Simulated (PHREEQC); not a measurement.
Predominance of Cu at 25 °C: total Cu 0.0002 mol/kgw, in an inert sodium salt; pH is set by adding NaOH or an inert acid, and the ionic strength runs from 0.10 to 0.67 mol/kgw over the map. No CO2 enters from the air. The second axis is log10 of total S(6) in mol/kgw; Cu is present as Cu(2), under 0.21 atm of O2. The run lets Tenorite, Brochantite, Antlerite, Chalcanthite precipitate or redissolve, and no other solid.  Each point names the form that holds most of the Cu.

Computed with PHREEQC (ion-association model, wateq4f.dat).

Q: Which form predominates at each of these points? (1) pH 4, log total S(6) -2.23; (2) pH 8, log total S(6) -1.23; (3) pH 8, log total S(6) -3.23; (4) pH 3, log total S(6) -2.9.

A: (1) Cu+2; (2) Tenorite (solid); (3) Tenorite (solid); (4) Cu+2.

Phases and species missing from the database can't appear, and slow reactions may keep a real system off this map.
